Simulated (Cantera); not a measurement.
An adiabatic, constant-pressure homogeneous reactor starts with C₂H₄ : O₂ : N₂ = 1 : 2.14 : 8.06 (molar parts), equivalence ratio 1.4, at 1000 K and 58000 Pa. Integrator tolerance rtol = 1e-08.

Computed with Cantera and GRI-Mech 3.0 (53 species, 325 reactions). GRI-Mech 3.0 was tuned for natural gas; its chemistry of ethylene as a main component is partial and can be far from experiment.

Problem. What does this change do: pressure from 58000 Pa to 2600000 Pa?

Solution. 
```tsv
quantity	before	after
time of steepest temperature rise	0.282 s	21.6 ms
temperature at 1.00 s	2629 K	2772 K
equilibrium temperature	2629 K	2772 K
x(C₂H₄) at 1.00 s	<1e-12 (gas-phase equilibrium <1e-12)	<1e-12 (gas-phase equilibrium <1e-12)
x(O₂) at 1.00 s	0.00202 (gas-phase equilibrium 0.00202)	0.000195 (gas-phase equilibrium 0.000195)
x(CH₄) at 1.00 s	<1e-12 (gas-phase equilibrium <1e-12)	2.97e-11 (gas-phase equilibrium 3.34e-11)
x(CH₂CO) at 1.00 s	<1e-12 (gas-phase equilibrium <1e-12)	<1e-12 (gas-phase equilibrium <1e-12)
x(H₂) at 1.00 s	0.0371 (gas-phase equilibrium 0.0371)	0.0352 (gas-phase equilibrium 0.0352)
x(C₂H) at 1.00 s	<1e-12 (gas-phase equilibrium <1e-12)	<1e-12 (gas-phase equilibrium <1e-12)
```
The pressure lies above the range GRI-Mech 3.0 was tuned for (to about 10 atm).

Problem. What does this change do: C2H4 1 to 0.73 parts?

Solution. 
```csv
quantity,before,after
time of steepest temperature rise,0.282 s,0.226 s
temperature at 1.00 s,2629 K,2612 K
equilibrium temperature,2629 K,2612 K
x(C₂H₄) at 1.00 s,<1e-12 (gas-phase equilibrium <1e-12),<1e-12 (gas-phase equilibrium <1e-12)
x(O₂) at 1.00 s,0.00202 (gas-phase equilibrium 0.00202),0.0180 (gas-phase equilibrium 0.0180)
x(CH₄) at 1.00 s,<1e-12 (gas-phase equilibrium <1e-12),<1e-12 (gas-phase equilibrium <1e-12)
x(CH₂CO) at 1.00 s,<1e-12 (gas-phase equilibrium <1e-12),<1e-12 (gas-phase equilibrium <1e-12)
x(H₂) at 1.00 s,0.0371 (gas-phase equilibrium 0.0371),0.0107 (gas-phase equilibrium 0.0107)
x(C₂H) at 1.00 s,<1e-12 (gas-phase equilibrium <1e-12),<1e-12 (gas-phase equilibrium <1e-12)
```
